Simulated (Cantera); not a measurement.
A perfectly stirred reactor is fed with C2H6 : O2 : N2 = 1 : 2.33 : 8.77 (molar parts), at 5.00 bar; it is adiabatic with a 450 K inlet, and is followed from long to short residence time, starting on the burning branch (τ in s: 0.052, 0.024, 0.011, 0.0051, 0.0023, 0.0011, 0.0005, 0.00023, 0.00011, 4.9e-05).

Computed with Cantera and GRI-Mech 3.0 (53 species, 325 reactions).

Q: What does this change do: O2 2.33 to 3.4 parts?

A: 
| quantity | before | after |
|---|---|---|
| blow-out, bracketed by the residence times tried | burning at 0.110 ms, out at 49.0 µs | burning at 49.0 µs, the shortest tried |
| x(C2H6) at τ = 52.0 ms | 9.98e-7 | 3.05e-8 |
| x(O2) at τ = 52.0 ms | 0.000105 | 0.0104 |
| x(HCO) at τ = 52.0 ms | 8.06e-8 | 5.25e-8 |
| x(CH3) at τ = 52.0 ms | 7.18e-5 | 2.89e-7 |
| x(OH) at τ = 52.0 ms | 9.92e-5 | 0.00986 |
| x(C2H6) at τ = 1.10 ms | 4.08e-5 | 1.42e-6 |
| x(O2) at τ = 1.10 ms | 0.00234 | 0.0133 |
| x(HCO) at τ = 1.10 ms | 7.54e-7 | 4.87e-7 |
| x(CH3) at τ = 1.10 ms | 0.000612 | 1.08e-5 |
| x(OH) at τ = 1.10 ms | 0.000244 | 0.0110 |
